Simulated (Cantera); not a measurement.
Cantera with NASA thermochemical tables; ideal gases at 1 bar, condensed phases pure. Values are per mole of reaction as written; species without (g) are pure solids or liquids, kept so even where they would boil at 1 bar. VN, VO: taken at fixed stoichiometry.

N₂(g) + 10 VO₂(g) = 4 V₂O₅ + 2 VN

```
T (K)    ΔH° (kJ)   ΔS° (J/K)    ΔG° (kJ)     log10 K  condensed phases
-----  ----------  ----------  ----------  ----------  ----------------
400    (withheld)  (withheld)  (withheld)  (withheld)    V₂O₅(s), VN(s)
550       -4264.0     -2137.2     -3088.5      293.32    V₂O₅(s), VN(s)
700    (withheld)  (withheld)  (withheld)  (withheld)    V₂O₅(s), VN(s)
850       -4196.0     -2038.8     -2463.0      151.35    V₂O₅(s), VN(s)
1000      -3899.2     -1723.4     -2175.8      113.65    V₂O₅(l), VN(s)
1150      -3857.3     -1684.3     -1920.3       87.22    V₂O₅(l), VN(s)
1300      -3815.6     -1650.2     -1670.3       67.11    V₂O₅(l), VN(s)
1450      -3774.1     -1620.0     -1425.1       51.34    V₂O₅(l), VN(s)
1600   (withheld)  (withheld)  (withheld)  (withheld)    V₂O₅(l), VN(s)
1750      -3691.0     -1568.0      -947.1       28.27    V₂O₅(l), VN(s)
1900      -3649.4     -1545.1      -713.7       19.62    V₂O₅(l), VN(s)
```

Problem. Some entries are withheld; supply them.

Solution. 
- 400, ΔH° (kJ): -4294.1
- 400, ΔS° (J/K): -2200.9
- 400, ΔG° (kJ): -3413.8
- 400, log10 K: 445.78
- 700, ΔH° (kJ): -4230.8
- 700, ΔS° (J/K): -2083.9
- 700, ΔG° (kJ): -2772.1
- 700, log10 K: 206.85
- 1600, ΔH° (kJ): -3732.6
- 1600, ΔS° (J/K): -1592.8
- 1600, ΔG° (kJ): -1184.1
- 1600, log10 K: 38.66
